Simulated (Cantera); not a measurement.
What does this Cantera script print?

```python
import numpy as np
import cantera as ct

gas_names = """
    C CF CF2 CF3 CF4 CH CHF3 CH2 CH2F2 CH3 CH3F CH4 C2 C2F2 C2F4 C2H C2HF C2H2,acetylene C2H2,vinylidene
    C2H3,vinyl C2H4 C2H5 C2H6 C3 C3H3,propargyl C3H4,allene C3H4,propyne C3H4,cyclo- C3H5,allyl
    C3H6,propylene C3H6,cyclo- C3H7,n-propyl C3H7,i-propyl C3H8 C4 C4H2 C4H4,1,3-cyclo- C4H6,butadiene
    C4H6,2-butyne C4H6,cyclo- C4H8,1-butene C4H8,cis2-buten C4H8,tr2-butene C4H8,isobutene C4H8,cyclo-
    C4H9,n-butyl C4H9,i-butyl C4H9,s-butyl C4H9,t-butyl C4H10,isobutane C4H10,n-butane C5 C5H6,1,3cyclo-
    C5H8,cyclo- C5H10,1-pentene C5H10,cyclo- C5H11,pentyl C5H11,t-pentyl C5H12,n-pentane C5H12,i-pentane
    CH3C(CH3)2CH3 C6H2 C6H5,phenyl C6H6 C6H10,cyclo- C6H12,1-hexene C6H12,cyclo- C6H13,n-hexyl
    C7H7,benzyl C7H8 C7H14,1-heptene C7H15,n-heptyl C7H16,n-heptane C8H8,styrene C8H10,ethylbenz
    C8H16,1-octene C8H17,n-octyl C8H18,isooctane C8H18,n-octane C9H19,n-nonyl C10H8,naphthale
    C10H21,n-decyl C12H9,o-bipheny C12H10,bipheny F F2 H HF H2 H2F2 H3F3 H4F4 H5F5 H6F6 H7F7
""".split()
cond_names = """
    C(gr) C6H6(L) C7H8(L) C8H18(L),n-octa
""".split()


def load(file, names, dense=False):
    # The tables refer to 1 bar. Condensed volumes are neglected.
    table = {s.name: s for s in ct.Species.list_from_file(file)}
    out = []
    for n in names:
        d = dict(table[n].input_data)
        d["thermo"] = dict(d["thermo"], **{"reference-pressure": 1e5})
        if dense:
            d["equation-of-state"] = {"model": "constant-volume", "density": "1e6 g/cm^3"}
        out.append(ct.Species.from_dict(d))
    return out


gas = ct.Solution(thermo="ideal-gas", species=load("nasa_gas.yaml", gas_names))
cond = {s.name: ct.Solution(thermo="fixed-stoichiometry", species=[s], name=s.name)
        for s in load("nasa_condensed.yaml", cond_names, dense=True)}
atoms = {
    'CH2F2': {'C': 1, 'H': 2, 'F': 2},
    'CH4': {'C': 1, 'H': 4},
    'H2': {'H': 2},
}
top_T = {'C(gr)': 4500}  # K; cautious upper limits of use, not melting points


def equilibrate(T, P, feed):
    n = {}
    for name, mol in feed.items():
        for a, k in atoms[name].items():
            n[a] = n.get(a, 0.0) + k * mol
    gas.TPX = T, P, n
    mass = sum(n.values()) * gas.mean_molecular_weight
    gas.equilibrate("TP")
    valid = [c for c in cond.values() if c.min_temp <= T <= top_T.get(c.name, c.max_temp)]
    mix = ct.Mixture([(gas, mass / gas.mean_molecular_weight)] + [(c, 0.0) for c in valid])
    mix.T, mix.P = T, P
    mix.equilibrate("TP", solver="vcs", rtol=1e-11, max_steps=5000)
    return mix


results = []
feed = {'CH2F2': 1, 'CH4': 0.97, 'H2': 17}  # mol
P = 133.322  # Pa
for T in [2875, 2900, 2925, 2950, 2975, 3000, 3025, 3050, 3075, 3100, 3125, 3150]:
    mix = equilibrate(T, P, feed)
    results.append((T, P, feed, dict(zip(mix.species_names, mix.species_moles))))

top = {s: max(r[3][s] / sum(r[3][g] for g in gas_names) for r in results) for s in gas_names}
cols = sorted((s for s in top if top[s] > 0.0001), key=lambda s: -top[s])[:8]
seen = [c for c in cond_names if any(r[3].get(c, 0) > 1e-12 for r in results)]
print("log10 of partial pressures in bar; condensed amounts in mol")
print(f"{'T/K':>10s}" + "".join(f"{s[:9]:>10s}" for s in cols + seen))
for T, P, feed, n in results:
    ng = sum(n[g] for g in gas_names)
    print(f"{T:10.4g}" + "".join(f"{np.log10(max(n[s] / ng * P / 1e5, 1e-99)):10.3f}" for s in cols)
          + "".join(f"{n.get(c, 0):10.4g}" for c in seen))
```

Result:

```
log10 of partial pressures in bar; condensed amounts in mol
       T/K         H        H2        HF         C         F        C3        C2       C2H
      2875    -2.951    -3.951    -4.170    -5.065    -5.481    -4.802    -5.575    -5.629
      2900    -2.945    -4.012    -4.180    -4.999    -5.404    -4.816    -5.541    -5.665
      2925    -2.941    -4.073    -4.190    -4.936    -5.327    -4.832    -5.509    -5.703
      2950    -2.936    -4.134    -4.201    -4.876    -5.252    -4.852    -5.480    -5.744
      2975    -2.933    -4.195    -4.213    -4.817    -5.179    -4.876    -5.454    -5.787
      3000    -2.930    -4.257    -4.226    -4.761    -5.107    -4.903    -5.431    -5.833
      3025    -2.928    -4.318    -4.240    -4.707    -5.038    -4.935    -5.411    -5.881
      3050    -2.926    -4.379    -4.256    -4.656    -4.972    -4.971    -5.395    -5.932
      3075    -2.924    -4.440    -4.273    -4.608    -4.908    -5.012    -5.384    -5.987
      3100    -2.923    -4.501    -4.292    -4.562    -4.847    -5.058    -5.376    -6.045
      3125    -2.922    -4.561    -4.314    -4.519    -4.789    -5.110    -5.373    -6.107
      3150    -2.921    -4.620    -4.337    -4.480    -4.734    -5.170    -5.375    -6.173
```

Cantera equilibrium calculation (NASA polynomials, part measured and part estimated; ideal gas, pure solids and liquids).
